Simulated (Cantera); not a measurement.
A closed system holds: 1 mol CH₄, 0.95 mol CO₂, 1.8 mol N₂, held at 1.00 bar.

Cantera equilibrium calculation (NASA polynomials, part measured and part estimated; ideal gas, pure solids and liquids). Candidate condensed phases: C, C₆H₆, C₇H₈, C₈H₁₈, H₂O; 136 gas species. Rates play no part.

What share of the C ends up in condensed phases as a function of T (°C), at 750, 950, 1150, 1350, 1550, 1750, 1950, 2150, 2350, 2550, 2750?


```json
[
 {"T (°C)": "750", "C condensed (%)": "14.6", "as": "C(graphite)"},
 {"T (°C)": "950", "C condensed (%)": "3.2", "as": "C(graphite)"},
 {"T (°C)": "1150", "C condensed (%)": "2.5", "as": "C(graphite)"},
 {"T (°C)": "1350", "C condensed (%)": "2.3", "as": "C(graphite)"},
 {"T (°C)": "1550", "C condensed (%)": "1.8", "as": "C(graphite)"},
 {"T (°C)": "1750", "C condensed (%)": "0.7", "as": "C(graphite)"},
 {"T (°C)": "1950", "C condensed (%)": "0.0", "as": "-"},
 {"T (°C)": "2150", "C condensed (%)": "0.0", "as": "-"},
 {"T (°C)": "2350", "C condensed (%)": "0.0", "as": "-"},
 {"T (°C)": "2550", "C condensed (%)": "0.0", "as": "-"},
 {"T (°C)": "2750", "C condensed (%)": "0.0", "as": "-"}
]
```
